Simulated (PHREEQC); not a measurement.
Predominance of Fe at 40 °C: total Fe 0.001 mol/kgw, in an inert sodium salt; pH is set by adding NaOH or an inert acid, and the ionic strength runs from 0.10 to 0.56 mol/kgw over the map. No CO2 enters from the air. The second axis is pe, inside the stability field of water, with full redox equilibrium. The run lets Goethite, Magnetite precipitate or redissolve, and no other solid.  Each point names the form that holds most of the Fe.

Computed with PHREEQC (ion-association model, wateq4f.dat).

Question: Which form predominates at each of these points? (1) pH 13, pe -10 (Eh -0.62 V); (2) pH 3, pe 0 (Eh 0.00 V); (3) pH 10, pe 6 (Eh 0.37 V); (4) pH 11, pe -6 (Eh -0.37 V); (5) pH 4, pe -2 (Eh -0.12 V); (6) pH 11, pe 6 (Eh 0.37 V).

Answer: (1) Magnetite (solid); (2) Fe+2; (3) Goethite (solid); (4) Magnetite (solid); (5) Fe+2; (6) Goethite (solid).

Phases and species missing from the database can't appear, and slow reactions may keep a real system off this map. At this temperature some constants are extrapolated from 25 °C, and those without enthalpy data are left unchanged. Solid Fe(OH)2 and iron metal are not in the database.
